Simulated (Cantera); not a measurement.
Predominance diagram of Al at 1125 K against the partial pressures of O₂ and N₂ (log10, bar). Source: NASA polynomial tables (part measured, part estimated), evaluated in Cantera. Candidates: Al(l), AlN(s), Al₂O₃(s). Only these pure phases compete in this equilibrium. 

```
log p(N₂) \ log p(O₂)
        columns: -38, -36.3, -34.7, -33, -31.4, -29.7, -28.1, -26.4, -24.8, -23.1, -21.5, -19.8, -18.2, -16.5, -14.9, -13.2, -11.6, -9.9, -8.3, -6.6, -5, -3.3, -1.7, 0
      1  A A A A A A A B B B B B B B B B B B B B B B B B
   -0.8  A A A A A A B B B B B B B B B B B B B B B B B B
   -2.5  A A A A A B B B B B B B B B B B B B B B B B B B
   -4.3  A A A A B B B B B B B B B B B B B B B B B B B B
   -6.1  A A A A B B B B B B B B B B B B B B B B B B B B
   -7.8  A A A B B B B B B B B B B B B B B B B B B B B B
   -9.6  A A B B B B B B B B B B B B B B B B B B B B B B
  -11.4  A A B B B B B B B B B B B B B B B B B B B B B B
  -13.2  A B B B B B B B B B B B B B B B B B B B B B B B
  -14.9  B B B B B B B B B B B B B B B B B B B B B B B B
  -16.7  B B B B B B B B B B B B B B B B B B B B B B B B
  -18.5  B B B B B B B B B B B B B B B B B B B B B B B B
  -20.2  B B B B B B B B B B B B B B B B B B B B B B B B
    -22  B B B B B B B B B B B B B B B B B B B B B B B B
```

A: AlN(s); B: Al₂O₃(s).
